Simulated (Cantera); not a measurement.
Input (Python, Cantera):

```python
import numpy as np
import cantera as ct

gas = ct.Solution("gri30.yaml")


def delay(T, t_max=10):
    gas.TPX = T, 300000, {'C2H4': 1, 'O2': 2.14, 'N2': 8.06}
    reactor = ct.IdealGasConstPressureReactor(gas, clone=False)
    net = ct.ReactorNet([reactor])
    net.rtol, net.atol = 1e-8, 1e-16
    while net.time < t_max:
        t_old, T_old = net.time, reactor.T
        net.step()
        if reactor.T > T + 400:  # ignition: a rise of 400 K
            return t_old + (T + 400 - T_old) / (reactor.T - T_old) * (net.time - t_old)
    return np.nan


taus = []
for T in [1198, 1273, 1348, 1423, 1498, 1573, 1648, 1723, 1798, 1873]:
    taus.append(delay(T))
    print(f"T0 = {T:6g} K   tau = {taus[-1]:.4e} s")
```

Output:

```
T0 =   1198 K   tau = 7.1185e-04 s
T0 =   1273 K   tau = 1.2237e-04 s
T0 =   1348 K   tau = 3.6519e-05 s
T0 =   1423 K   tau = 1.8394e-05 s
T0 =   1498 K   tau = 1.1604e-05 s
T0 =   1573 K   tau = 8.1768e-06 s
T0 =   1648 K   tau = 6.1499e-06 s
T0 =   1723 K   tau = 4.8274e-06 s
T0 =   1798 K   tau = 3.9036e-06 s
T0 =   1873 K   tau = 3.2251e-06 s
```

Detailed kinetics in Cantera: GRI-Mech 3.0 (53 species, 325 reactions). GRI-Mech 3.0 was tuned for natural gas; its chemistry of ethylene as a main component is partial and can be far from experiment. Where the delays flatten at high temperature, the 400 K rule measures the pace of heat release, not the induction time.
